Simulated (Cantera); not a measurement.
Cantera with NASA thermochemical tables; ideal gases at 1 bar, condensed phases pure. Values are per mole of reaction as written; species without (g) are pure solids or liquids, kept so even where they would boil at 1 bar.

**Question.** Between 300 and 1500 K, where is each reaction favourable under standard conditions?
- 6 CO(g) + 3 Cu + 4 CH4(g) = 3 Cu(OH)2 + 5 C2H2(g)

**Answer.** 
- 6 CO(g) + 3 Cu + 4 CH4(g) = 3 Cu(OH)2 + 5 C2H2(g): ΔG° is 962 kJ at 300 K and 1647 kJ at 1500 K; it stays positive (K < 1). ΔH° is 855 kJ and ΔS° -528 J/K at 1500 K.
